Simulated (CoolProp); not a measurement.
A single-stage vapour-compression cycle with the fluid: evaporating at 311.15 K (dew point), condensing at 348.15 K (bubble point), superheat 2 K, subcooling 0 K, compressor efficiency 0.6, no pressure losses. The same conditions are run with several fluids, on thermodynamics alone (safety and materials aside).

The numbers come from the reference Helmholtz-energy equation of state of each fluid (R134a: Tillner-Roth 1994; propyne: Polt 1992; carbonyl sulfide: Lemmon 2006; R1336mzz(E): Akasaka 2023; cyclohexane: Zhou 2014; CF3OCH3 (HFE-143m): Akasaka 2012) in CoolProp. The equations of Platzer and Polt are older, rougher fits.

```tsv
fluid	cooling COP	pressure ratio	discharge temperature (K)	refrigerating effect (kJ/kg)	volumetric capacity (kJ/m³)
R134a	3.58	2.45	362.5	108	5020
propyne	4.13	2.42	374.6	349	5200
carbonyl sulfide	3.75	2.13	389.3	173	8700
R1336mzz(E)	3.81	2.82	350.7	90.5	1900
cyclohexane	4.48	3.74	362.2	313	233
CF3OCH3 (HFE-143m)	3.60	2.42	359.0	107	4210
```
